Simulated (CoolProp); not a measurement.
A single-stage vapour-compression cycle with the fluid: evaporating at 247.15 K (dew point), condensing at 268.15 K (bubble point), superheat 10 K, subcooling 2 K, compressor efficiency 0.85, no pressure losses. The same conditions are run with several fluids, on thermodynamics alone (safety and materials aside).

The numbers come from the reference Helmholtz-energy equation of state of each fluid (propylene: Lemmon 2013; R1234ze(E): Thol 2016; hydrogen sulfide: Lemmon 2006; hydrogen chloride: Thol 2018; R1123: Akasaka 2020; sulfur hexafluoride: Guder 2009) in CoolProp.

```json
[
 {"fluid": "propylene", "cooling COP": "9.20", "pressure ratio": "2.04", "discharge temperature (K)": "289.9", "refrigerating effect (kJ/kg)": "384", "volumetric capacity (kJ/m³)": "1970"},
 {"fluid": "R1234ze(E)", "cooling COP": "9.35", "pressure ratio": "2.43", "discharge temperature (K)": "283.0", "refrigerating effect (kJ/kg)": "183", "volumetric capacity (kJ/m³)": "744"},
 {"fluid": "hydrogen sulfide", "cooling COP": "8.96", "pressure ratio": "2.01", "discharge temperature (K)": "313.5", "refrigerating effect (kJ/kg)": "475", "volumetric capacity (kJ/m³)": "3540"},
 {"fluid": "hydrogen chloride", "cooling COP": "8.50", "pressure ratio": "1.85", "discharge temperature (K)": "310.9", "refrigerating effect (kJ/kg)": "340", "volumetric capacity (kJ/m³)": "8200"},
 {"fluid": "R1123", "cooling COP": "8.96", "pressure ratio": "2.01", "discharge temperature (K)": "288.1", "refrigerating effect (kJ/kg)": "180", "volumetric capacity (kJ/m³)": "3520"},
 {"fluid": "sulfur hexafluoride", "cooling COP": "8.79", "pressure ratio": "1.92", "discharge temperature (K)": "279.7", "refrigerating effect (kJ/kg)": "88.1", "volumetric capacity (kJ/m³)": "3830"}
]
```
